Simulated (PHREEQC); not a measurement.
A solution holds 0.00156 mol (NH4)2SO4, 2.4e-05 mol NH4HSO4, 0.0001 mol Fe2(SO4)3 and 1.4e-05 mol NH4Cl per kg of water, at 25 °C. Closed to the air; pH follows from the charge balance.

Model: ion-association model, phreeqc.dat, run in PHREEQC.

**Question.** Give the saturation index SI = log(IAP/K) of Goethite (FeOOH), Fe(OH)3(a) (Fe(OH)3), Hematite (Fe2O3), before anything precipitates. Which could form?

**Answer.** Goethite +6.22; Fe(OH)3(a) +0.33; Hematite +14.45. Supersaturated: Goethite, Fe(OH)3(a), Hematite. (pH 3.64.)

A positive SI says that a solid can form, not how fast.
